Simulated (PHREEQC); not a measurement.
Part of a PHREEQC output (ion-association model, phreeqc.dat) (species under 1e-09 mol/kgw left out):

```
Initial solution 1.

-----------------------------Solution composition------------------------------

	Elements           Molality       Moles

	Cl                3.200e-03   3.200e-03
	Mn(2)             6.300e-02   6.300e-02
	N(5)              8.600e-03   8.600e-03
	Na                3.200e-03   3.200e-03
	S(6)              6.300e-02   6.300e-02

----------------------------Description of solution----------------------------

                                       pH  =   2.483      Charge balance
                                       pe  =   4.000
    Specific Conductance (µS/cm,  25°C)  = 8194
                        Density (g/cm³)  =   1.00634
                               Volume (L)  =   1.00388
                        Activity of water  =   0.998
                 Ionic strength (mol/kgw)  =   1.550e-01
                       Mass of water (kg)  =   1.000e+00
                 Total alkalinity (eq/kg)  =  -8.600e-03
                       Temperature (°C)  =  25.00
                  Electrical balance (eq)  =  -2.431e-12
 Percent error, 100*(Cat-|An|)/(Cat+|An|)  =  -0.00
                               Iterations  =  10
                                  Total H  = 1.110210e+02
                                  Total O  = 5.578402e+01

----------------------------Distribution of species----------------------------

                                               Log       Log       Log    mole V
   Species          Molality    Activity  Molality  Activity     Gamma  cm³/mol

   H+              4.069e-03   3.286e-03    -2.391    -2.483    -0.093      0.00
   H2O             5.551e+01   9.980e-01     1.744    -0.001     0.000     18.07
Cl            3.200e-03
   Cl-             3.038e-03   2.232e-03    -2.517    -2.651    -0.134     18.41
   MnCl+           1.617e-04   1.221e-04    -3.791    -3.913    -0.122     -2.89
   MnCl2           1.148e-07   1.190e-07    -6.940    -6.925     0.015     85.89
Mn(2)         6.300e-02
   Mn+2            3.806e-02   1.343e-02    -1.420    -1.872    -0.452    -17.77
   MnSO4           2.478e-02   2.568e-02    -1.606    -1.590     0.015     22.54
   MnCl+           1.617e-04   1.221e-04    -3.791    -3.913    -0.122     -2.89
   Mn(NO3)2        1.959e-06   2.030e-06    -5.708    -5.693     0.015     41.04
   MnCl2           1.148e-07   1.190e-07    -6.940    -6.925     0.015     85.89
N(5)          8.600e-03
   NO3-            8.596e-03   6.161e-03    -2.066    -2.210    -0.145     29.84
   Mn(NO3)2        1.959e-06   2.030e-06    -5.708    -5.693     0.015     41.04
Na            3.200e-03
   Na+             3.037e-03   2.310e-03    -2.518    -2.636    -0.119     -1.00
   NaSO4-          1.634e-04   1.245e-04    -3.787    -3.905    -0.118     17.04
S(6)          6.300e-02
   SO4-2           3.352e-02   1.075e-02    -1.475    -1.969    -0.494     15.88
   MnSO4           2.478e-02   2.568e-02    -1.606    -1.590     0.015     22.54
   HSO4-           4.531e-03   3.435e-03    -2.344    -2.464    -0.120     40.61
   NaSO4-          1.634e-04   1.245e-04    -3.787    -3.905    -0.118     17.04

------------------------------Saturation indices-------------------------------

  Phase               SI** log IAP   log K(298 K,   1 atm)

  H2(g)           -13.02    -16.12   -3.10  H2
  H2O(g)           -1.50     -0.00    1.50  H2O
  Halite           -6.86     -5.29    1.57  NaCl
  Hausmannite     -38.78     22.25   61.03  Mn3O4
  Manganite       -15.76      9.58   25.34  MnOOH
  O2(g)           -57.26    -60.15   -2.89  O2
  Pyrochroite     -12.11      3.09   15.20  Mn(OH)2
  Pyrolusite      -25.32     16.06   41.38  MnO2:H2O

**For a gas, SI = log10(fugacity). Fugacity = pressure * phi / 1 atm.
  For ideal gases, phi = 1.
```

Question: What share of the Cl does its main species hold, and what mean charge does dissolved Cl carry?

Answer: Cl- holds 95 % of the Cl; over all its species the charge per Cl is -0.90.

This is a speciation only: nothing precipitates in the calculation. Species that the database lacks are ignored. Rows of some solids may be left out of the saturation table. The pe isn't typed and stays at its default of 4, so the indices of metals, sulfur and redox gases mean little.
